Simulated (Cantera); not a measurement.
Source: NASA polynomial tables (part measured, part estimated), evaluated in Cantera. Values are per mole of reaction as written; species without (g) are pure solids or liquids, kept so even where they would boil at 1 bar.

Q: Between 1175 and 2375 K, where is each reaction favourable under standard conditions?
- O3(g) + 6 AlN → 3 N2O(g) + 6 Al

A: 
- O3(g) + 6 AlN → 3 N2O(g) + 6 Al: ΔG° is 1431 kJ at 1175 K and 761 kJ at 2375 K; it stays positive (K < 1). ΔH° is 2086 kJ and ΔS° 558 J/K at 2375 K.
